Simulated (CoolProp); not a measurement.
A single-stage vapour-compression cycle with the fluid: evaporating at 271.15 K (dew point), condensing at 332.15 K (bubble point), superheat 0 K, subcooling 0 K, compressor efficiency 0.8, no pressure losses. The same conditions are run with several fluids, on thermodynamics alone (safety and materials aside).

Computed with CoolProp (reference Helmholtz-energy equation of state of each fluid (CH2F2 (R32): Tillner-Roth 1997; R507A: Lemmon 2003; CF3OCH3 (HFE-143m): Akasaka 2012; n-perfluoropentane: Gao 2022; chloromethane (R40): Thol 2014; R143a: Lemmon and Jacobsen 2000)). Blends and air are pseudo-pure fits.

```
fluid                cooling COP  pressure ratio  discharge temperature (K)  refrigerating effect (kJ/kg)  volumetric capacity (kJ/m³)
-------------------  -----------  --------------  -------------------------  ----------------------------  ---------------------------
CH2F2 (R32)                 2.30            5.05                      390.2                           196                         4050
R507A                       1.76            4.93                      344.9                          66.0                         2000
CF3OCH3 (HFE-143m)          2.35            5.84                      340.4                           108                         1250
n-perfluoropentane          1.76            9.83                      332.1                          34.9                          124
chloromethane (R40)         2.81            5.77                      406.5                           304                         1750
R143a                       1.90            4.83                      347.6                          84.0                         2150
```

The compression ends wet for: n-perfluoropentane.
